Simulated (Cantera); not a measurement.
Cantera with NASA thermochemical tables; ideal gases at 1 bar, condensed phases pure. Values are per mole of reaction as written; species without (g) are pure solids or liquids, kept so even where they would boil at 1 bar.

2 NH3(g) + 2 TiCl4 + H2(g) ⇌ 2 TiCl3 + 2 NH4Cl

| T (K) | ΔH° (kJ) | ΔS° (J/K) | ΔG° (kJ) | log10 K |
|---|---|---|---|---|
| 448 | -372.7 | -553.1 | -124.9 | 14.57 |
| 458 | -372.5 | -552.7 | -119.4 | 13.62 |
| 468 | -364.9 | -536.1 | -114.1 | 12.73 |
| 478 | -365.2 | -536.7 | -108.7 | 11.88 |
| 488 | (withheld) | (withheld) | (withheld) | (withheld) |
| 498 | -365.8 | -537.8 | -97.9 | 10.27 |
| 508 | (withheld) | (withheld) | (withheld) | (withheld) |
| 518 | (withheld) | (withheld) | (withheld) | (withheld) |
| 528 | -366.5 | -539.2 | -81.8 | 8.09 |
| 538 | -366.7 | -539.6 | -76.4 | 7.42 |
| 548 | -366.9 | -539.9 | -71.0 | 6.77 |

**Question.** Complete the blanks.

**Answer.** 
- 488, ΔH° (kJ): -365.5
- 488, ΔS° (J/K): -537.3
- 488, ΔG° (kJ): -103.3
- 488, log10 K: 11.06
- 508, ΔH° (kJ): -366.0
- 508, ΔS° (J/K): -538.3
- 508, ΔG° (kJ): -92.6
- 508, log10 K: 9.52
- 518, ΔH° (kJ): -366.3
- 518, ΔS° (J/K): -538.8
- 518, ΔG° (kJ): -87.2
- 518, log10 K: 8.79
